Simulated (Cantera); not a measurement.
A Cantera script and what it prints.

```python
import numpy as np
import cantera as ct

gas_names = [...]  # 93 gases of nasa_gas.yaml made of C, H, N, Ti
cond_names = """
    C(gr) C6H6(L) C7H8(L) C8H18(L),n-octa Ti(a) Ti(b) Ti(L) TiC(s) TiC(L) TiN(s) TiN(L)
""".split()


# ... load() reads the species with a 1 bar reference pressure and builds the phases ...
atoms = {
    'Ti': {'Ti': 1},
    'CH4': {'C': 1, 'H': 4},
    'N2': {'N': 2},
}
top_T = {'C(gr)': 4500}  # K; cautious upper limits of use, not melting points


# ... equilibrate(T, P, feed) seeds the gas with the atoms and calls Mixture.equilibrate('TP', solver="vcs", rtol=1e-11, max_steps=5000) ...
results = []
feed = {'Ti': 1, 'CH4': 0.22, 'N2': 31}  # mol
for P in [10, 28, 77, 220, 600, 1700, 4600, 13000, 36000, 100000]:
    for T in [1075, 1150, 1225, 1300, 1375, 1450, 1525, 1600, 1675, 1750, 1825, 1900, 1975, 2050]:
        mix = equilibrate(T, P, feed)
        results.append((T, P, feed, dict(zip(mix.species_names, mix.species_moles))))

for T, P, feed, n in results:
    print(f"{T:7g} {P:10.4g}  " + (" + ".join(c for c in cond_names if n.get(c, 0) > 1e-12) or "gas only"))
```

Output:

```
   1075         10  C(gr) + TiN(s)
   1150         10  C(gr) + TiN(s)
   1225         10  C(gr) + TiN(s)
   1300         10  TiC(s) + TiN(s)
   1375         10  TiC(s) + TiN(s)
   1450         10  TiC(s) + TiN(s)
   1525         10  TiC(s) + TiN(s)
   1600         10  TiC(s) + TiN(s)
   1675         10  TiC(s) + TiN(s)
   1750         10  TiC(s) + TiN(s)
   1825         10  TiC(s) + TiN(s)
   1900         10  TiC(s) + TiN(s)
   1975         10  TiC(s) + TiN(s)
   2050         10  TiC(s) + TiN(s)
   1075         28  C(gr) + TiN(s)
   1150         28  C(gr) + TiN(s)
   1225         28  C(gr) + TiN(s)
   1300         28  C(gr) + TiN(s)
   1375         28  TiC(s) + TiN(s)
   1450         28  TiC(s) + TiN(s)
   1525         28  TiC(s) + TiN(s)
   1600         28  TiC(s) + TiN(s)
   1675         28  TiC(s) + TiN(s)
   1750         28  TiC(s) + TiN(s)
   1825         28  TiC(s) + TiN(s)
   1900         28  TiC(s) + TiN(s)
   1975         28  TiC(s) + TiN(s)
   2050         28  TiC(s) + TiN(s)
   1075         77  C(gr) + TiN(s)
   1150         77  C(gr) + TiN(s)
   1225         77  C(gr) + TiN(s)
   1300         77  C(gr) + TiN(s)
   1375         77  TiC(s) + TiN(s)
   1450         77  TiC(s) + TiN(s)
   1525         77  TiC(s) + TiN(s)
   1600         77  TiC(s) + TiN(s)
   1675         77  TiC(s) + TiN(s)
   1750         77  TiC(s) + TiN(s)
   1825         77  TiC(s) + TiN(s)
   1900         77  TiC(s) + TiN(s)
   1975         77  TiC(s) + TiN(s)
   2050         77  TiC(s) + TiN(s)
   1075        220  C(gr) + TiN(s)
   1150        220  C(gr) + TiN(s)
   1225        220  C(gr) + TiN(s)
   1300        220  C(gr) + TiN(s)
   1375        220  C(gr) + TiN(s)
   1450        220  TiC(s) + TiN(s)
   1525        220  TiC(s) + TiN(s)
   1600        220  TiC(s) + TiN(s)
   1675        220  TiC(s) + TiN(s)
   1750        220  TiC(s) + TiN(s)
   1825        220  TiC(s) + TiN(s)
   1900        220  TiC(s) + TiN(s)
   1975        220  TiC(s) + TiN(s)
   2050        220  TiC(s) + TiN(s)
   1075        600  C(gr) + TiN(s)
   1150        600  C(gr) + TiN(s)
   1225        600  C(gr) + TiN(s)
   1300        600  C(gr) + TiN(s)
   1375        600  C(gr) + TiN(s)
   1450        600  C(gr) + TiN(s)
   1525        600  TiC(s) + TiN(s)
   1600        600  TiC(s) + TiN(s)
   1675        600  TiC(s) + TiN(s)
   1750        600  TiC(s) + TiN(s)
   1825        600  TiC(s) + TiN(s)
   1900        600  TiC(s) + TiN(s)
   1975        600  TiC(s) + TiN(s)
   2050        600  TiC(s) + TiN(s)
   1075       1700  C(gr) + TiN(s)
   1150       1700  C(gr) + TiN(s)
   1225       1700  C(gr) + TiN(s)
   1300       1700  C(gr) + TiN(s)
   1375       1700  C(gr) + TiN(s)
   1450       1700  C(gr) + TiN(s)
   1525       1700  C(gr) + TiN(s)
   1600       1700  TiC(s) + TiN(s)
   1675       1700  TiC(s) + TiN(s)
   1750       1700  TiC(s) + TiN(s)
   1825       1700  TiC(s) + TiN(s)
   1900       1700  TiC(s) + TiN(s)
   1975       1700  TiC(s) + TiN(s)
   2050       1700  TiC(s) + TiN(s)
   1075       4600  C(gr) + TiN(s)
   1150       4600  C(gr) + TiN(s)
   1225       4600  C(gr) + TiN(s)
   1300       4600  C(gr) + TiN(s)
   1375       4600  C(gr) + TiN(s)
   1450       4600  C(gr) + TiN(s)
   1525       4600  C(gr) + TiN(s)
   1600       4600  C(gr) + TiN(s)
   1675       4600  TiC(s) + TiN(s)
   1750       4600  TiC(s) + TiN(s)
   1825       4600  TiC(s) + TiN(s)
   1900       4600  TiC(s) + TiN(s)
   1975       4600  TiC(s) + TiN(s)
   2050       4600  TiC(s) + TiN(s)
   1075    1.3e+04  C(gr) + TiN(s)
   1150    1.3e+04  C(gr) + TiN(s)
   1225    1.3e+04  C(gr) + TiN(s)
   1300    1.3e+04  C(gr) + TiN(s)
   1375    1.3e+04  C(gr) + TiN(s)
   1450    1.3e+04  C(gr) + TiN(s)
   1525    1.3e+04  C(gr) + TiN(s)
   1600    1.3e+04  C(gr) + TiN(s)
   1675    1.3e+04  C(gr) + TiN(s)
   1750    1.3e+04  TiC(s) + TiN(s)
   1825    1.3e+04  TiC(s) + TiN(s)
   1900    1.3e+04  TiC(s) + TiN(s)
   1975    1.3e+04  TiC(s) + TiN(s)
   2050    1.3e+04  TiC(s) + TiN(s)
   1075    3.6e+04  C(gr) + TiN(s)
   1150    3.6e+04  C(gr) + TiN(s)
   1225    3.6e+04  C(gr) + TiN(s)
   1300    3.6e+04  C(gr) + TiN(s)
   1375    3.6e+04  C(gr) + TiN(s)
   1450    3.6e+04  C(gr) + TiN(s)
   1525    3.6e+04  C(gr) + TiN(s)
   1600    3.6e+04  C(gr) + TiN(s)
   1675    3.6e+04  C(gr) + TiN(s)
   1750    3.6e+04  C(gr) + TiN(s)
   1825    3.6e+04  TiC(s) + TiN(s)
   1900    3.6e+04  TiC(s) + TiN(s)
   1975    3.6e+04  TiC(s) + TiN(s)
   2050    3.6e+04  TiC(s) + TiN(s)
   1075      1e+05  C(gr) + TiN(s)
   1150      1e+05  C(gr) + TiN(s)
   1225      1e+05  C(gr) + TiN(s)
   1300      1e+05  C(gr) + TiN(s)
   1375      1e+05  C(gr) + TiN(s)
   1450      1e+05  C(gr) + TiN(s)
   1525      1e+05  C(gr) + TiN(s)
   1600      1e+05  C(gr) + TiN(s)
   1675      1e+05  C(gr) + TiN(s)
   1750      1e+05  C(gr) + TiN(s)
   1825      1e+05  C(gr) + TiN(s)
   1900      1e+05  TiC(s) + TiN(s)
   1975      1e+05  TiC(s) + TiN(s)
   2050      1e+05  TiC(s) + TiN(s)
```

Equilibrium computed with Cantera from the NASA thermochemical tables; the gas is ideal and each condensed phase is pure. Mutual solubility and eutectic melting of coexisting phases are not modelled. TiN, TiC: taken at fixed stoichiometry. Condensed phases not in the tables: solid solutions among these carbides, nitrides and lower oxides.
